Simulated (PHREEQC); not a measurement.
0.22 mol of Quartz (SiO2) reacts with 1 kg of water at 80 °C by the database's rate law, with 5.3 m² per mol, salt factor 1. Oxygen alone is held at its pressure in air (log pO2 = -0.68). The system is closed to CO2. Precipitation was switched off in this run.

Base run: PHREEQC, ion-association model, phreeqc.dat. Each further column changes one thing. The table gives dissolved Si (mol/kgw).

```json
[
 {"time (s)": "2000", "base": "1.35e-8", "surface area ten times larger": "1.35e-7", "temperature from 80 to 95 °C": "4.71e-8"},
 {"time (s)": "5020", "base": "3.39e-8", "surface area ten times larger": "3.39e-7", "temperature from 80 to 95 °C": "1.18e-7"},
 {"time (s)": "7960", "base": "5.38e-8", "surface area ten times larger": "5.38e-7", "temperature from 80 to 95 °C": "1.88e-7"},
 {"time (s)": "20000", "base": "1.35e-7", "surface area ten times larger": "1.35e-6", "temperature from 80 to 95 °C": "4.71e-7"},
 {"time (s)": "50200", "base": "3.39e-7", "surface area ten times larger": "3.38e-6", "temperature from 80 to 95 °C": "1.18e-6"},
 {"time (s)": "79600", "base": "5.38e-7", "surface area ten times larger": "5.35e-6", "temperature from 80 to 95 °C": "1.87e-6"},
 {"time (s)": "200000", "base": "1.35e-6", "surface area ten times larger": "1.33e-5", "temperature from 80 to 95 °C": "4.70e-6"},
 {"time (s)": "502000", "base": "3.38e-6", "surface area ten times larger": "(withheld)", "temperature from 80 to 95 °C": "1.17e-5"},
 {"time (s)": "796000", "base": "5.35e-6", "surface area ten times larger": "(withheld)", "temperature from 80 to 95 °C": "1.85e-5"},
 {"time (s)": "2000000", "base": "1.33e-5", "surface area ten times larger": "(withheld)", "temperature from 80 to 95 °C": "4.56e-5"}
]
```

Q: Complete the blanks.

A: 
- 502000, surface area ten times larger: 3.28e-5
- 796000, surface area ten times larger: 5.10e-5
- 2000000, surface area ten times larger: 0.000119

Constants without temperature data keep their 25 °C values here.
